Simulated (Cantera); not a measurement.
Input: 1 mol acetone, 0.15 mol CO2, 0.42 mol N2, equilibrated at 2250 K and 105 Torr.

These are equilibrium values from Cantera (NASA tables, ideal gas, pure condensed phases), not measurements of a reactor. Candidate condensed phases: C, C6H6, C7H8, C8H18, H2O; 136 gas species. The feed counts by its element totals alone. Kinetics and transport are ignored.

Base state: H2 0.616, CO 0.273, N2 0.0839, H 0.0156, HCN 0.00803, C2H2 (acetylene) 0.00206, HNC 0.000683, CH4 1.26e-5 (mole fractions); condensed: C(graphite).

Problem. What changes in the equilibrium state with this change: temperature from 2250 K to 2400 K?

Solution. 
```tsv
species	before	after
H2	0.616	0.598
CO	0.273	0.271
N2	0.0839	0.0809
H	0.0156	0.0329
HCN	0.00803	0.0120
C2H	2.07e-6	1.32e-5
C4H2	2.82e-6	1.20e-5
CN	7.92e-6	3.30e-5
C2H2 (acetylene)	0.00206	0.00417
HNC	0.000683	0.00125
C(graphite), mol	1.79	1.75
```
